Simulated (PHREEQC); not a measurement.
# Acid mine or pickling water

A made-up water analysis in mg/kgw, 20 °C, pH 3.01, pe 12.1: Na 120; K 0.000176; Ca 39.3; Mg 22.2; Cl 93.9; S(6) as SO4 397; Cu(2) 0.308; Sr 14.4; Ba 2.75.

Valence states are taken as typed.

Computed with PHREEQC (ion-association model, wateq4f.dat).

No solid was allowed to form.

Q: Predict the ionic strength.

A: ionic strength 0.0147 mol/kgw.

Q: In which forms is Mg present?

A: Mg+2 78 %, MgSO4 22 % of the Mg.

The solution is supersaturated, for example in Barite, so a real one may precipitate; this is no full list. Complexes and solids missing from the database can't appear.
